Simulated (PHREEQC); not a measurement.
Part of a PHREEQC output (ion-association model, phreeqc.dat) (species under 1e-09 mol/kgw left out):

```
Initial solution 1.

-----------------------------Solution composition------------------------------

	Elements           Molality       Moles

	Cl                2.200e-01   2.200e-01
	Cu(2)             1.100e-01   1.100e-01
	Fe(2)             1.100e-02   1.100e-02
	S(6)              1.100e-02   1.100e-02

----------------------------Description of solution----------------------------

                                       pH  =   3.883      Charge balance
                                       pe  =   4.000
    Specific Conductance (µS/cm,  72°C)  = 31710
                        Density (g/cm³)  =   0.99124
                               Volume (L)  =   1.02545
                        Activity of water  =   0.995
                 Ionic strength (mol/kgw)  =   2.436e-01
                       Mass of water (kg)  =   1.000e+00
                 Total alkalinity (eq/kg)  =  -6.837e-15
                       Temperature (°C)  =  72.00
                  Electrical balance (eq)  =  -2.671e-14
 Percent error, 100*(Cat-|An|)/(Cat+|An|)  =  -0.00
                               Iterations  =   8
                                  Total H  = 1.110129e+02
                                  Total O  = 5.555046e+01

----------------------------Distribution of species----------------------------

                                               Log       Log       Log    mole V
   Species          Molality    Activity  Molality  Activity     Gamma  cm³/mol

   H+              1.692e-04   1.311e-04    -3.772    -3.883    -0.111      0.00
   OH-             2.022e-09   1.352e-09    -8.694    -8.869    -0.175     -3.36
   H2O             5.551e+01   9.950e-01     1.744    -0.002     0.000     18.45
Cl            2.200e-01
   Cl-             1.652e-01   1.121e-01    -0.782    -0.950    -0.168     18.34
   CuCl+           4.841e-02   3.301e-02    -1.315    -1.481    -0.166     -5.68
   CuCl2           2.914e-03   3.082e-03    -2.535    -2.511     0.024     63.56
   FeCl+           5.602e-04   4.018e-04    -3.252    -3.396    -0.144     (0)
   CuCl3-          3.690e-06   2.517e-06    -5.433    -5.599    -0.166     (0)
   CuCl4-2         1.456e-08   3.619e-09    -7.837    -8.441    -0.605     (0)
Cu(2)         1.100e-01
   Cu+2            5.371e-02   1.499e-02    -1.270    -1.824    -0.554    -26.54
   CuCl+           4.841e-02   3.301e-02    -1.315    -1.481    -0.166     -5.68
   CuSO4           4.722e-03   4.995e-03    -2.326    -2.301     0.024     16.58
   CuCl2           2.914e-03   3.082e-03    -2.535    -2.511     0.024     63.56
   Cu2(OH)2+2      1.206e-04   3.192e-05    -3.919    -4.496    -0.577     (0)
   CuCl3-          3.690e-06   2.517e-06    -5.433    -5.599    -0.166     (0)
   CuOH+           1.669e-06   1.138e-06    -5.778    -5.944    -0.166     (0)
   Cu(OH)2         1.707e-08   1.805e-08    -7.768    -7.743     0.024     (0)
   CuCl4-2         1.456e-08   3.619e-09    -7.837    -8.441    -0.605     (0)
Fe(2)         1.100e-02
   Fe+2            9.306e-03   2.597e-03    -2.031    -2.585    -0.554    -19.23
   FeSO4           1.131e-03   1.196e-03    -2.946    -2.922     0.024    -10.46
   FeCl+           5.602e-04   4.018e-04    -3.252    -3.396    -0.144     (0)
   FeHSO4+         2.236e-06   1.604e-06    -5.651    -5.795    -0.144     (0)
   FeOH+           1.835e-07   1.295e-07    -6.736    -6.888    -0.151     (0)
S(6)          1.100e-02
   SO4-2           5.073e-03   1.233e-03    -2.295    -2.909    -0.614     18.25
   CuSO4           4.722e-03   4.995e-03    -2.326    -2.301     0.024     16.58
   FeSO4           1.131e-03   1.196e-03    -2.946    -2.922     0.024    -10.46
   HSO4-           7.159e-05   5.135e-05    -4.145    -4.289    -0.144     42.01
   FeHSO4+         2.236e-06   1.604e-06    -5.651    -5.795    -0.144     (0)

------------------------------Saturation indices-------------------------------

  Phase               SI** log IAP   log K(345 K,   1 atm)

  H2(g)           -15.96    -19.09   -3.13  H2
  H2O(g)           -0.48     -0.00    0.48  H2O
  Melanterite      -3.72     -5.51   -1.79  FeSO4:7H2O
  O2(g)           -38.01    -41.10   -3.09  O2

**For a gas, SI = log10(fugacity). Fugacity = pressure * phi / 1 atm.
  For ideal gases, phi = 1.
```

Q: What share of the S does its main species hold, and what mean charge does dissolved S carry?

A: SO4-2 holds 46 % of the S; over all its species the charge per S is -0.93.

Precipitation was switched off in this run. Constants without temperature data keep their 25 °C values here. Rows of some solids may be left out of the saturation table. The pe isn't typed and stays at its default of 4, so the indices of metals, sulfur and redox gases mean little. The printed conductance leaves out ions that have no diffusion coefficient in the database. Solids whose constants lack an enthalpy keep their 25 °C log K in the table.
